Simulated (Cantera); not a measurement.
A freely propagating, adiabatic, planar premixed flame of 8.70 % C₂H₆, 23.4 % O₂, 67.9 % N₂, equivalence ratio 1.3, unburnt at 623 K and 10.0 bar; multicomponent+Soret transport, grid criteria slope 0.08 and curve 0.16, no radiation.

Cantera simulation using GRI-Mech 3.0 (53 species, 325 reactions); the numbers are that mechanism's predictions, not measurements. Burning velocities carry a grid error of a few per cent, more on coarse grids.

x: mole fraction of selected species; z is measured from the peak of heat release.

```csv
z (mm),T (K),u (m/s),x C₂H₆,x O₂,x H₂O,x CH₃,x NO,x CH₄
-0.103,623,1.15,0.0868,0.233,8.01e-5,<1e-8,<1e-8,2.09e-6
-0.0688,626,1.15,0.0866,0.233,___,<1e-8,<1e-8,___
-0.0516,638,1.18,0.0862,0.230,0.00266,<1e-8,5.91e-8,9.20e-5
-0.0344,723,1.35,0.0835,0.220,0.0136,2.91e-7,5.39e-7,0.000564
-0.0172,1197,2.33,0.0559,0.166,0.0641,0.000234,8.07e-6,0.00340
-0.00861,1659,3.35,0.0204,0.109,0.112,0.00250,2.22e-5,0.00616
0,2082,4.32,0.00112,0.0534,0.154,0.00338,4.50e-5,0.00468
0.00861,2307,4.81,6.72e-6,0.0219,0.176,0.00111,8.06e-5,0.00118
0.0172,2393,4.98,7.41e-8,0.00918,0.183,0.000246,0.000117,0.000198
0.0344,2454,5.08,<1e-8,0.00273,0.186,8.95e-6,0.000158,6.21e-6
0.0688,2504,5.17,<1e-8,___,0.187,___,0.000183,___
0.138,2543,5.24,<1e-8,0.000508,0.190,<1e-8,0.000198,<1e-8
0.275,2565,5.28,<1e-8,0.000246,0.192,<1e-8,0.000210,<1e-8
```

**Question.** Fill in the missing entries.

**Answer.** 
- -0.0688, x H₂O: 0.000608
- -0.0688, x CH₄: 1.83e-5
- 0.0688, x O₂: 0.00109
- 0.0688, x CH₃: 4.46e-8
- 0.0688, x CH₄: 3.18e-8
